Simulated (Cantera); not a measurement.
A Cantera script and its output.

```python
import numpy as np
import cantera as ct

gas = ct.Solution("gri30.yaml")
gas.TPX = 1350, 320000, {'C2H4': 0.024, 'O2': 0.0074, 'N2': 1}
reactor = ct.IdealGasConstPressureReactor(gas, energy="off", clone=False)
net = ct.ReactorNet([reactor])
net.rtol, net.atol = 1e-08, 1e-18
show = ['C2H4', 'O2', 'H2', 'NO', 'CO2', 'C2H6']
times = np.geomspace(0.0008, 5, 10)

steps = ct.SolutionArray(gas, extra=["t"])
rows = []
print(f"{'t/s':>10s}{'T/K':>9s}{'P/Pa':>11s}" + "".join(f"{s:>11s}" for s in show))
for t in times:
    while net.time < t:
        t_next = net.step()
        steps.append(gas.state, t=t_next)
    rows.append([np.interp(t, steps.t, y) for y in (steps.T, steps.P, *steps(*show).X.T)])
    print(f"{t:10.3e}{rows[-1][0]:9.1f}{rows[-1][1]:11.4g}" + "".join(f"{x:11.3e}" for x in rows[-1][2:]))
rate = np.gradient(steps.T, steps.t)
print("integrator steps:", len(steps.t))
if steps.T.max() > steps.T[0] + 200:
    print(f"time of steepest temperature rise: {steps.t[rate.argmax()]:.4e} s")
gas.TPX = 1350, 320000, {'C2H4': 0.024, 'O2': 0.0074, 'N2': 1}
gas.equilibrate("TP")
print(f"equilibrium (TP): T = {gas.T:.1f} K  " + "  ".join(f"{s} {gas[s].X[0]:.3e}" for s in show))
```

Output:

```
       t/s      T/K       P/Pa       C2H4         O2         H2         NO        CO2       C2H6
 8.000e-04   1350.0    3.2e+05  1.244e-02  1.031e-03  9.081e-03  1.359e-08  1.981e-04  2.660e-04
 2.113e-03   1350.0    3.2e+05  1.024e-02  4.278e-04  1.118e-02  7.615e-09  2.253e-04  1.581e-04
 5.580e-03   1350.0    3.2e+05  8.004e-03  1.577e-04  1.319e-02  4.385e-09  2.387e-04  6.781e-05
 1.474e-02   1350.0    3.2e+05  5.742e-03  5.200e-05  1.522e-02  3.050e-09  2.459e-04  2.400e-05
 3.892e-02   1350.0    3.2e+05  3.820e-03  1.585e-05  1.700e-02  2.581e-09  2.508e-04  9.006e-06
 1.028e-01   1350.0    3.2e+05  2.444e-03  4.128e-06  1.831e-02  2.366e-09  2.556e-04  3.756e-06
 2.714e-01   1350.0    3.2e+05  1.598e-03  5.362e-07  1.911e-02  2.111e-09  2.627e-04  2.120e-06
 7.169e-01   1350.0    3.2e+05  1.342e-03  6.701e-09  1.932e-02  1.633e-09  2.782e-04  1.783e-06
 1.893e+00   1350.0    3.2e+05  1.323e-03  9.743e-14  1.925e-02  8.438e-10  3.153e-04  1.786e-06
 5.000e+00   1350.0    3.2e+05  1.300e-03  2.228e-17  1.906e-02  1.548e-10  3.953e-04  1.825e-06
integrator steps: 1970
equilibrium (TP): T = 1350.0 K  C2H4 3.257e-04  O2 9.122e-27  H2 2.438e-02  NO 1.235e-16  CO2 5.915e-09  C2H6 7.826e-07
```

Cantera simulation using GRI-Mech 3.0 (53 species, 325 reactions); the numbers are that mechanism's predictions, not measurements. GRI-Mech 3.0 was tuned for natural gas; its chemistry of ethylene as a main component is partial and can be far from experiment. GRI-Mech 3.0 stops at C3 and has no aromatics, soot or wall deposition, so with more carbon than oxygen in the feed, carbon stays in small species such as C2H2 where larger ones or solid carbon would form.
